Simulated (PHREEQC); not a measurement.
Part of a PHREEQC output (ion-association model, wateq4f.dat) (species under 1e-09 mol/kgw left out):

```
Initial solution 1.

-----------------------------Solution composition------------------------------

	Elements           Molality       Moles

	Cl                3.620e-03   3.620e-03
	Cu(2)             1.100e-04   1.100e-04
	Mn(2)             1.100e-02   1.100e-02
	Na                3.400e-03   3.400e-03
	S(6)              1.100e-02   1.100e-02

----------------------------Description of solution----------------------------

                                       pH  =   5.912      Charge balance
                                       pe  =   4.000
                        Activity of water  =   1.000
                 Ionic strength (mol/kgw)  =   3.447e-02
                       Mass of water (kg)  =   1.000e+00
                 Total alkalinity (eq/kg)  =   2.275e-14
                       Temperature (°C)  =  33.00
                  Electrical balance (eq)  =   1.518e-14
 Percent error, 100*(Cat-|An|)/(Cat+|An|)  =   0.00
                               Iterations  =   7
                                  Total H  = 1.110124e+02
                                  Total O  = 5.555022e+01

----------------------------Distribution of species----------------------------

                                               Log       Log       Log    mole V
   Species          Molality    Activity  Molality  Activity     Gamma  cm³/mol

   H+              1.413e-06   1.226e-06    -5.850    -5.912    -0.062      0.00
   OH-             1.751e-08   1.459e-08    -7.757    -7.836    -0.079     (0)
   H2O             5.551e+01   9.996e-01     1.744    -0.000     0.000     18.11
Cl            3.620e-03
   Cl-             3.561e-03   2.972e-03    -2.448    -2.527    -0.079     (0)
   MnCl+           5.799e-05   4.896e-05    -4.237    -4.310    -0.074     (0)
   CuCl+           5.519e-07   4.621e-07    -6.258    -6.335    -0.077     (0)
   MnCl2           6.302e-08   6.352e-08    -7.201    -7.197     0.003     (0)
Cu(2)         1.100e-04
   Cu+2            7.533e-05   3.945e-05    -4.123    -4.404    -0.281     (0)
   CuSO4           3.279e-05   3.305e-05    -4.484    -4.481     0.003     (0)
   CuCl+           5.519e-07   4.621e-07    -6.258    -6.335    -0.077     (0)
   Cu(OH)2         5.439e-07   5.482e-07    -6.264    -6.261     0.003     (0)
   CuOH+           3.843e-07   3.217e-07    -6.415    -6.492    -0.077     (0)
   Cu2(OH)2+2      1.971e-07   9.817e-08    -6.705    -7.008    -0.303     (0)
Mn(2)         1.100e-02
   Mn+2            7.723e-03   4.044e-03    -2.112    -2.393    -0.281     (0)
   MnSO4           3.219e-03   3.245e-03    -2.492    -2.489     0.003     (0)
   MnCl+           5.799e-05   4.896e-05    -4.237    -4.310    -0.074     (0)
   MnOH+           1.895e-07   1.600e-07    -6.722    -6.796    -0.074     (0)
   MnCl2           6.302e-08   6.352e-08    -7.201    -7.197     0.003     (0)
Na            3.400e-03
   Na+             3.332e-03   2.806e-03    -2.477    -2.552    -0.075     (0)
   NaSO4-          6.786e-05   5.747e-05    -4.168    -4.241    -0.072     (0)
S(6)          1.100e-02
   SO4-2           7.679e-03   3.889e-03    -2.115    -2.410    -0.295     (0)
   MnSO4           3.219e-03   3.245e-03    -2.492    -2.489     0.003     (0)
   NaSO4-          6.786e-05   5.747e-05    -4.168    -4.241    -0.072     (0)
   CuSO4           3.279e-05   3.305e-05    -4.484    -4.481     0.003     (0)
   HSO4-           6.598e-07   5.548e-07    -6.181    -6.256    -0.075     (0)

------------------------------Saturation indices-------------------------------

  Phase               SI** log IAP   log K(306 K,   1 atm)

  Antlerite        -0.27      8.02    8.29  Cu3(OH)4SO4
  Atacamite        -0.58      6.40    6.98  Cu2(OH)3Cl
  Birnessite      -14.35     29.25   43.60  MnO2
  Brochantite       0.10     15.44   15.34  Cu4(OH)6SO4
  Chalcanthite     -4.20     -6.82   -2.61  CuSO4:5H2O
  Cu(OH)2          -0.93      7.42    8.35  Cu(OH)2
  CuOCuSO4        -10.24      0.61   10.85  CuO:CuSO4
  CuSO4            -9.48     -6.81    2.66  CuSO4
  H2(g)           -19.82    -23.01   -3.18  H2
  H2O(g)           -1.31     -0.00    1.31  H2O
  Halite           -6.68     -5.08    1.60  NaCl
  Hausmannite     -10.99     48.11   59.10  Mn3O4
  Langite          -0.59     15.44   16.03  Cu4(OH)6SO4:H2O
  Manganite        -6.00     19.34   25.34  MnOOH
  Melanothallite  -12.95     -9.46    3.49  CuCl2
  Mirabilite       -6.77     -7.52   -0.75  Na2SO4:10H2O
  MnCl2:4H2O      -10.49     -7.45    3.04  MnCl2:4H2O
  MnSO4            -7.18     -4.80    2.37  MnSO4
  Nsutite         -13.31     29.25   42.56  MnO2
  O2(g)           -40.91    -43.85   -2.95  O2
  Pyrochroite      -5.77      9.43   15.20  Mn(OH)2
  Pyrolusite      -10.88     29.25   40.13  MnO2
  Tenorite          0.09      7.42    7.33  CuO
  Thenardite       -7.32     -7.51   -0.19  Na2SO4

**For a gas, SI = log10(fugacity). Fugacity = pressure * phi / 1 atm.
  For ideal gases, phi = 1.
```

Question: What share of the Cu does its main species hold, and what mean charge does dissolved Cu carry?

Answer: Cu+2 holds 68 % of the Cu; over all its species the charge per Cu is 1.38.

Precipitation was switched off in this run. The solution is supersaturated, for example in Tenorite (slow to form), so a real one may precipitate; this is no full list. Complexes and solids missing from the database can't appear. Rows of some solids may be left out of the saturation table. The pe isn't typed and stays at its default of 4, so the indices of metals, sulfur and redox gases mean little. Solids whose constants lack an enthalpy keep their 25 °C log K in the table.
